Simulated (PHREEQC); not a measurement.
NaHCO3 is added in steps, without added water, to 1 kg of water holding 4.2 mmol/kgw NH4HF2, 0.24 mmol/kgw H2SiF6, 0.11 mmol/kgw HBF4 and 0.42 mmol/kgw H2SO4, at 25 °C. Oxygen alone is held at its pressure in air (log pO2 = -0.68). CO2 from the air is kept out. Solids allowed: Chalcedony, Mirabilite, Nahcolite, Natron. Others were left out.

Base run: PHREEQC, ion-association model, wateq4f.dat. Each further column changes one thing. The table gives SiF6-2 (mol/kgw).

```csv
NaHCO3 added (mol),base,temperature from 25 to 65 °C,H2SiF6 from 0.00024 to 0.000264 mol/kgw,HBF4 from 0.00011 to 0.000121 mol/kgw,no solid may form
0,0.000240,0.000202,0.000264,0.000240,0.000240
0.002625,0.000240,0.000165,0.000264,0.000240,0.000240
0.00525,0.000208,3.70e-5,0.000233,0.000210,0.000208
0.006562,4.30e-5,9.40e-7,6.58e-5,4.88e-5,4.30e-5
0.009187,1.66e-9,1.01e-10,2.77e-9,1.88e-9,1.66e-9
0.01181,8.13e-11,5.33e-12,1.19e-10,8.86e-11,8.13e-11
0.01444,1.49e-11,9.98e-13,2.09e-11,1.60e-11,1.49e-11
0.01575,7.89e-12,5.33e-13,1.09e-11,8.46e-12,7.89e-12
0.01837,2.82e-12,1.93e-13,3.85e-12,3.01e-12,2.82e-12
0.021,1.25e-12,8.65e-14,1.69e-12,1.33e-12,1.25e-12
```

SiF6-2 is the database's only silicon fluoride. Real BF4- forms and hydrolyses slowly; the run takes it at equilibrium. Constants without temperature data keep their 25 °C values here.
